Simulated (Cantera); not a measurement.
An isothermal, constant-pressure homogeneous reactor starts with CH4 : H2 : CO2 : N2 = 0.0041 : 1 : 0.0084 : 0.0017 (molar parts), at 2925 K and 0.133 bar.

Cantera simulation using GRI-Mech 3.0 (53 species, 325 reactions); the numbers are that mechanism's predictions, not measurements.

x: mole fraction; the columns are a selection and need not sum to one.

```tsv
t (s)	x CH4	x H2	x CO2	x C2H	x CH2CO	x CH2O	x C2H2
2.00e-5	0.00344	0.977	0.00757	2.37e-9	1.41e-9	9.68e-8	…
6.44e-5	0.00266	0.958	0.00353	2.10e-7	2.90e-8	2.35e-7	…
0.000207	0.00104	0.925	1.64e-5	6.85e-6	1.67e-7	3.02e-7	…
0.000668	0.000132	0.892	9.09e-6	1.79e-5	2.29e-7	8.46e-8	…
0.00215	1.62e-5	0.837	7.46e-6	5.96e-6	3.41e-8	1.97e-8	…
0.00692	5.22e-11	0.746	6.58e-6	2.25e-12	<1e-12	6.11e-10	4.58e-11
0.0223	1.71e-11	0.699	6.41e-6	<1e-12	<1e-12	3.98e-10	<1e-12
0.0718	1.65e-11	0.697	6.41e-6	<1e-12	<1e-12	3.93e-10	<1e-12
0.231	1.65e-11	0.697	6.41e-6	<1e-12	<1e-12	3.93e-10	<1e-12
0.744	1.65e-11	0.697	6.41e-6	<1e-12	<1e-12	3.93e-10	<1e-12
2.40	1.65e-11	0.697	6.41e-6	<1e-12	<1e-12	3.93e-10	<1e-12
7.72	1.65e-11	0.697	6.41e-6	<1e-12	<1e-12	3.93e-10	<1e-12
24.8	1.65e-11	0.697	6.41e-6	<1e-12	<1e-12	3.93e-10	<1e-12
80.0	1.65e-11	0.697	6.41e-6	<1e-12	<1e-12	3.93e-10	<1e-12
```

**Question.** What belongs in the gaps?

**Answer.** 
- 2.00e-5, x C2H2: 1.86e-6
- 6.44e-5, x C2H2: 5.54e-5
- 0.000207, x C2H2: 0.000758
- 0.000668, x C2H2: 0.00116
- 0.00215, x C2H2: 0.000222
